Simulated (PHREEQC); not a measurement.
PHREEQC input (ion-association model, wateq4f.dat):

```
SOLUTION 1
  temp 25
  units mmol/kgw
  pH 7 charge
  Se(6) 1.6
  Na 3.2
  Cl 0.072
  Ca 0.036
END
```

Output (species under 1e-08 mol/kgw left out):

```
Initial solution 1.

-----------------------------Solution composition------------------------------

	Elements           Molality       Moles

	Ca                3.600e-05   3.600e-05
	Cl                7.200e-05   7.200e-05
	Na                3.200e-03   3.200e-03
	Se(6)             1.600e-03   1.600e-03

----------------------------Description of solution----------------------------

                                       pH  =   7.009      Charge balance
                                       pe  =   4.000
                        Activity of water  =   1.000
                 Ionic strength (mol/kgw)  =   4.908e-03
                       Mass of water (kg)  =   1.000e+00
                 Total alkalinity (eq/kg)  =  -1.746e-20
                       Temperature (°C)  =  25.00
                  Electrical balance (eq)  =  -1.593e-14
 Percent error, 100*(Cat-|An|)/(Cat+|An|)  =  -0.00
                               Iterations  =   4
                                  Total H  = 1.110124e+02
                                  Total O  = 5.551262e+01

----------------------------Distribution of species----------------------------

                                               Log       Log       Log    mole V
   Species          Molality    Activity  Molality  Activity     Gamma  cm³/mol

   OH-             1.104e-07   1.023e-07    -6.957    -6.990    -0.033     (0)
   H+              1.047e-07   9.784e-08    -6.980    -7.009    -0.030      0.00
   H2O             5.551e+01   9.999e-01     1.744    -0.000     0.000     18.07
Ca            3.600e-05
   Ca+2            3.600e-05   2.685e-05    -4.444    -4.571    -0.127     (0)
Cl            7.200e-05
   Cl-             7.200e-05   6.673e-05    -4.143    -4.176    -0.033     (0)
Na            3.200e-03
   Na+             3.200e-03   2.970e-03    -2.495    -2.527    -0.032     (0)
Se(6)         1.600e-03
   SeO4-2          1.600e-03   1.185e-03    -2.796    -2.926    -0.131     (0)

------------------------------Saturation indices-------------------------------

  Phase               SI** log IAP   log K(298 K,   1 atm)

  H2(g)           -22.02    -25.17   -3.15  H2
  H2O(g)           -1.51     -0.00    1.51  H2O
  Halite           -8.28     -6.70    1.58  NaCl
  O2(g)           -39.15    -42.04   -2.89  O2
  Portlandite     -13.35      9.45   22.80  Ca(OH)2

**For a gas, SI = log10(fugacity). Fugacity = pressure * phi / 1 atm.
  For ideal gases, phi = 1.
```

Precipitation was switched off in this run. Complexes and solids missing from the database can't appear. Rows of some solids may be left out of the saturation table. The pe isn't typed and stays at its default of 4, so the indices of metals, sulfur and redox gases mean little.
